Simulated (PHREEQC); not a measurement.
Synthetic water in mg/kgw, 80 °C, pH 3.99, pe 8.2:

```
constituent  mg/kgw
-----------  ------
Na              192
K              96.8
Ca             44.8
Mg              121
Cl              215
S(6) as SO4     840
Pb               90
Ba            0.568
```

Cl is adjusted to close the charge balance.
Valence states are taken as typed.

The numbers come from PHREEQC with the ion-association model, phreeqc.dat.

No solid was allowed to form.

Task: What ionic strength, specific conductance does the model give?

Result: ionic strength 0.0263 mol/kgw; specific conductance 4980 µS/cm.

Task: In which forms is Na present?

Result: Na+ 98 %, NaSO4- 1.8 % of the Na.

Examples of supersaturated solids here: Barite, Anglesite. Others may be too. Complexes and solids missing from the database can't appear. Constants without temperature data keep their 25 °C values here.
